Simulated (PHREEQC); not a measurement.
Part of a PHREEQC output (ion-association model, phreeqc.dat) (species under 1e-09 mol/kgw left out):

```
Initial solution 1.

-----------------------------Solution composition------------------------------

	Elements           Molality       Moles

	Cl                5.100e-04   5.100e-04
	Fe(2)             2.500e-01   2.500e-01
	Mg                6.400e-04   6.400e-04
	Na                5.100e-04   5.100e-04
	S(6)              2.506e-01   2.506e-01

----------------------------Description of solution----------------------------

                                       pH  =   5.810      Charge balance
                                       pe  =   4.000
    Specific Conductance (µS/cm,  25°C)  = 16940
                        Density (g/cm³)  =   1.03303
                               Volume (L)  =   1.00489
                        Activity of water  =   0.994
                 Ionic strength (mol/kgw)  =   4.980e-01
                       Mass of water (kg)  =   1.000e+00
                 Total alkalinity (eq/kg)  =   4.210e-18
                       Temperature (°C)  =  25.00
                  Electrical balance (eq)  =   1.749e-15
 Percent error, 100*(Cat-|An|)/(Cat+|An|)  =   0.00
                               Iterations  =   8
                                  Total H  = 1.110125e+02
                                  Total O  = 5.650879e+01

----------------------------Distribution of species----------------------------

                                               Log       Log       Log    mole V
   Species          Molality    Activity  Molality  Activity     Gamma  cm³/mol

   H+              2.027e-06   1.550e-06    -5.693    -5.810    -0.117      0.00
   OH-             1.025e-08   6.490e-09    -7.989    -8.188    -0.199     -2.93
   H2O             5.551e+01   9.936e-01     1.744    -0.003     0.000     18.07
Cl            5.100e-04
   Cl-             4.913e-04   3.194e-04    -3.309    -3.496    -0.187     18.69
   FeCl+           1.866e-05   1.368e-05    -4.729    -4.864    -0.135     (0)
Fe(2)         2.500e-01
   FeSO4           1.258e-01   1.411e-01    -0.900    -0.850     0.050     18.97
   Fe+2            1.241e-01   3.103e-02    -0.906    -1.508    -0.602    -20.87
   FeCl+           1.866e-05   1.368e-05    -4.729    -4.864    -0.135     (0)
   FeOH+           9.234e-06   6.291e-06    -5.035    -5.201    -0.167     (0)
   FeHSO4+         1.961e-06   1.438e-06    -5.708    -5.842    -0.135     (0)
Mg            6.400e-04
   MgSO4           3.906e-04   4.381e-04    -3.408    -3.358     0.050      5.84
   Mg+2            2.494e-04   7.305e-05    -3.603    -4.136    -0.533    -20.56
Na            5.100e-04
   Na+             4.502e-04   3.230e-04    -3.347    -3.491    -0.144     -0.63
   NaSO4-          5.984e-05   4.141e-05    -4.223    -4.383    -0.160     20.07
S(6)          2.506e-01
   FeSO4           1.258e-01   1.411e-01    -0.900    -0.850     0.050     18.97
   SO4-2           1.243e-01   2.558e-02    -0.905    -1.592    -0.687     17.06
   MgSO4           3.906e-04   4.381e-04    -3.408    -3.358     0.050      5.84
   NaSO4-          5.984e-05   4.141e-05    -4.223    -4.383    -0.160     20.07
   HSO4-           5.257e-06   3.854e-06    -5.279    -5.414    -0.135     40.87
   FeHSO4+         1.961e-06   1.438e-06    -5.708    -5.842    -0.135     (0)

------------------------------Saturation indices-------------------------------

  Phase               SI** log IAP   log K(298 K,   1 atm)

  H2(g)           -19.67    -22.77   -3.10  H2
  H2O(g)           -1.51     -0.00    1.50  H2O
  Halite           -8.56     -6.99    1.57  NaCl
  Melanterite      -0.91     -3.12   -2.21  FeSO4:7H2O
  O2(g)           -43.95    -46.85   -2.89  O2

**For a gas, SI = log10(fugacity). Fugacity = pressure * phi / 1 atm.
  For ideal gases, phi = 1.
```

**Question.** What share of the Na does its main species hold, and what mean charge does dissolved Na carry?

**Answer.** Na+ holds 88 % of the Na; over all its species the charge per Na is 0.77.

No solid was allowed to form. Species that the database lacks are ignored. Rows of some solids may be left out of the saturation table. The pe isn't typed and stays at its default of 4, so the indices of metals, sulfur and redox gases mean little.
